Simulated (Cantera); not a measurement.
Cantera with NASA thermochemical tables; ideal gases at 1 bar, condensed phases pure. Values are per mole of reaction as written; species without (g) are pure solids or liquids, kept so even where they would boil at 1 bar. VO: taken at fixed stoichiometry.

Between 300 and 2550 K, where is each reaction favourable under standard conditions?
- 2 V + V2O4 → 4 VO


- 2 V + V2O4 → 4 VO: ΔG° is -298 kJ at 300 K and -275 kJ at 2550 K; it stays negative (K > 1). ΔH° is -239 kJ and ΔS° 14 J/K at 2550 K.
